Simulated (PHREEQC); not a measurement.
PHREEQC input (ion-association model, phreeqc.dat):

```
SOLUTION 1
  temp 15
  units mol/kgw
  pH 7 charge
  F 0.01
  P 0.9
  K 1.8
END
```

Output (species under 1e-08 mol/kgw left out):

```
Initial solution 1.

-----------------------------Solution composition------------------------------

	Elements           Molality       Moles

	F                 1.000e-02   1.000e-02
	K                 1.800e+00   1.800e+00
	P                 9.000e-01   9.000e-01

----------------------------Description of solution----------------------------

                                       pH  =   8.325      Charge balance
                                       pe  =   4.000
    Specific Conductance (µS/cm,  15°C)  = 61020
                        Density (g/cm³)  =   1.11772
                               Volume (L)  =   1.03511
                        Activity of water  =   0.958
                 Ionic strength (mol/kgw)  =   2.206e+00
                       Mass of water (kg)  =   1.000e+00
                 Total alkalinity (eq/kg)  =   8.900e-01
                       Temperature (°C)  =  15.00
                  Electrical balance (eq)  =  -1.073e-08
 Percent error, 100*(Cat-|An|)/(Cat+|An|)  =  -0.00
                               Iterations  =   7
                                  Total H  = 1.119224e+02
                                  Total O  = 5.910622e+01

----------------------------Distribution of species----------------------------

                                               Log       Log       Log    mole V
   Species          Molality    Activity  Molality  Activity     Gamma  cm³/mol

   OH-             1.735e-06   9.190e-07    -5.761    -6.037    -0.276     -0.97
   H2O             5.551e+01   9.581e-01     1.744    -0.019     0.000     18.03
F             1.000e-02
   F-              1.000e-02   5.296e-03    -2.000    -2.276    -0.276     -0.27
   HF              1.895e-08   3.149e-08    -7.722    -7.502     0.221     11.97
K             1.800e+00
   K+              1.557e+00   8.901e-01     0.192    -0.051    -0.243     10.17
   KHPO4-          2.427e-01   1.511e-01    -0.615    -0.821    -0.206     42.31
P             9.000e-01
   HPO4-2          6.448e-01   8.707e-02    -0.191    -1.060    -0.870     11.96
   KHPO4-          2.427e-01   1.511e-01    -0.615    -0.821    -0.206     42.31
   H2PO4-          1.129e-02   7.028e-03    -1.947    -2.153    -0.206     36.82
   PO4-3           1.284e-03   6.750e-06    -2.891    -5.171    -2.279    -13.03

------------------------------Saturation indices-------------------------------

  Phase               SI** log IAP   log K(288 K,   1 atm)

  H2(g)           -24.68    -27.76   -3.07  H2
  H2O(g)           -1.79     -0.02    1.77  H2O
  O2(g)           -37.43    -40.25   -2.81  O2

**For a gas, SI = log10(fugacity). Fugacity = pressure * phi / 1 atm.
  For ideal gases, phi = 1.
```

No solid was allowed to form. The ionic strength is past about 0.7 mol/kgw, beyond the range of this activity model, so the values are rough. Complexes and solids missing from the database can't appear. Rows of some solids may be left out of the saturation table. The pe isn't typed and stays at its default of 4, so the indices of metals, sulfur and redox gases mean little. The printed conductance leaves out ions that have no diffusion coefficient in the database. Solids whose constants lack an enthalpy keep their 25 °C log K in the table.
